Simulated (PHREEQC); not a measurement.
PHREEQC input (ion-association model, phreeqc.dat):

```
SOLUTION 1
  temp 25
  units mol/kgw
  pH 7 charge
  S(-2) 0.00058
END
```

Output (species under 1e-10 mol/kgw left out):

```
Initial solution 1.

-----------------------------Solution composition------------------------------

	Elements           Molality       Moles

	S(-2)             5.800e-04   5.800e-04

----------------------------Description of solution----------------------------

                                       pH  =   5.092      Charge balance
                                       pe  =   4.000
    Specific Conductance (µS/cm,  25°C)  = 3
                        Density (g/cm³)  =   0.99704
                               Volume (L)  =   1.00299
                        Activity of water  =   1.000
                 Ionic strength (mol/kgw)  =   8.115e-06
                       Mass of water (kg)  =   1.000e+00
                 Total alkalinity (eq/kg)  =   2.479e-19
                       Temperature (°C)  =  25.00
                  Electrical balance (eq)  =  -2.479e-19
 Percent error, 100*(Cat-|An|)/(Cat+|An|)  =  -0.00
                               Iterations  =   7
                                  Total H  = 1.110136e+02
                                  Total O  = 5.550622e+01

----------------------------Distribution of species----------------------------

                                               Log       Log       Log    mole V
   Species          Molality    Activity  Molality  Activity     Gamma  cm³/mol

   H+              8.115e-06   8.088e-06    -5.091    -5.092    -0.001      0.00
   OH-             1.256e-09   1.251e-09    -8.901    -8.903    -0.001     -4.14
   H2O             5.551e+01   1.000e+00     1.744    -0.000     0.000     18.07
S(-2)         5.800e-04
   H2S             5.719e-04   5.719e-04    -3.243    -3.243     0.000     37.16
   HS-             8.114e-06   8.087e-06    -5.091    -5.092    -0.001     20.58

------------------------------Saturation indices-------------------------------

  Phase               SI** log IAP   log K(298 K,   1 atm)

  H2(g)           -18.23    -21.33   -3.10  H2
  H2O(g)           -1.50     -0.00    1.50  H2O
  H2S(g)           -2.19    -10.18   -7.99  H2S
  O2(g)           -46.82    -49.71   -2.89  O2
  Sulfur           10.06     14.94    4.88  S

**For a gas, SI = log10(fugacity). Fugacity = pressure * phi / 1 atm.
  For ideal gases, phi = 1.
```

No solid was allowed to form. Rows of some solids may be left out of the saturation table. The pe isn't typed and stays at its default of 4, so the indices of metals, sulfur and redox gases mean little.
